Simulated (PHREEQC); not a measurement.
Part of a PHREEQC output (ion-association model, phreeqc.dat) (species under 1e-09 mol/kgw left out):

```
Initial solution 1.

-----------------------------Solution composition------------------------------

	Elements           Molality       Moles

	Cl                1.000e-03   1.000e-03
	Mn(2)             1.300e-02   1.300e-02
	S(6)              1.300e-02   1.300e-02

----------------------------Description of solution----------------------------

                                       pH  =   3.224      Charge balance
                                       pe  =   4.000
    Specific Conductance (µS/cm,  25°C)  = 2158
                        Density (g/cm³)  =   0.99896
                               Volume (L)  =   1.00304
                        Activity of water  =   1.000
                 Ionic strength (mol/kgw)  =   3.729e-02
                       Mass of water (kg)  =   1.000e+00
                 Total alkalinity (eq/kg)  =  -1.000e-03
                       Temperature (°C)  =  25.00
                  Electrical balance (eq)  =   1.172e-13
 Percent error, 100*(Cat-|An|)/(Cat+|An|)  =   0.00
                               Iterations  =   7
                                  Total H  = 1.110134e+02
                                  Total O  = 5.555822e+01

----------------------------Distribution of species----------------------------

                                               Log       Log       Log    mole V
   Species          Molality    Activity  Molality  Activity     Gamma  cm³/mol

   H+              6.902e-04   5.975e-04    -3.161    -3.224    -0.063      0.00
   H2O             5.551e+01   9.996e-01     1.744    -0.000     0.000     18.07
Cl            1.000e-03
   Cl-             9.811e-04   8.171e-04    -3.008    -3.088    -0.079     18.23
   MnCl+           1.889e-05   1.591e-05    -4.724    -4.798    -0.075     -2.98
   MnCl2           5.625e-09   5.673e-09    -8.250    -8.246     0.004     85.89
Mn(2)         1.300e-02
   Mn+2            9.217e-03   4.778e-03    -2.035    -2.321    -0.285    -18.95
   MnSO4           3.764e-03   3.796e-03    -2.424    -2.421     0.004     22.54
   MnCl+           1.889e-05   1.591e-05    -4.724    -4.798    -0.075     -2.98
   MnCl2           5.625e-09   5.673e-09    -8.250    -8.246     0.004     85.89
S(6)          1.300e-02
   SO4-2           8.926e-03   4.468e-03    -2.049    -2.350    -0.301     15.12
   MnSO4           3.764e-03   3.796e-03    -2.424    -2.421     0.004     22.54
   HSO4-           3.098e-04   2.595e-04    -3.509    -3.586    -0.077     40.43

------------------------------Saturation indices-------------------------------

  Phase               SI** log IAP   log K(298 K,   1 atm)

  H2(g)           -14.50    -17.60   -3.10  H2
  H2O(g)           -1.50     -0.00    1.50  H2O
  Hausmannite     -34.20     26.83   61.03  Mn3O4
  Manganite       -13.99     11.35   25.34  MnOOH
  O2(g)           -54.29    -57.19   -2.89  O2
  Pyrochroite     -11.07      4.13   15.20  Mn(OH)2
  Pyrolusite      -22.81     18.57   41.38  MnO2:H2O

**For a gas, SI = log10(fugacity). Fugacity = pressure * phi / 1 atm.
  For ideal gases, phi = 1.
```

**Question.** What share of the S does its main species hold, and what mean charge does dissolved S carry?

**Answer.** SO4-2 holds 69 % of the S; over all its species the charge per S is -1.40.

No solid was allowed to form. Rows of some solids may be left out of the saturation table. The pe isn't typed and stays at its default of 4, so the indices of metals, sulfur and redox gases mean little.
